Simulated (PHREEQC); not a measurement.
Consider water at 25 °C with 0.16 mol NiSO4, 0.00049 mol NiCl2, 4.3e-05 mol NaH2PO4 and 0.0012 mol NaCl per kg of water. Closed to the air; pH follows from the charge balance.

Model: ion-association model, wateq4f.dat, run in PHREEQC.

Question: Give the saturation index SI = log(IAP/K) of Ni(OH)2 (Ni(OH)2), Ni3(PO4)2 (Ni3(PO4)2), Morenosite (NiSO4:7H2O), Ni4(OH)6SO4 (Ni4(OH)6SO4), before anything precipitates. Which could form?

Answer: Ni(OH)2 -0.89; Ni3(PO4)2 +1.27; Morenosite -1.01; Ni4(OH)6SO4 -5.63. Supersaturated: Ni3(PO4)2. (pH 5.78.)

H3PO4, which wateq4f.dat lacks, is added to it with the constant of phreeqc.dat. The database has no phosphate complexes of Ni.
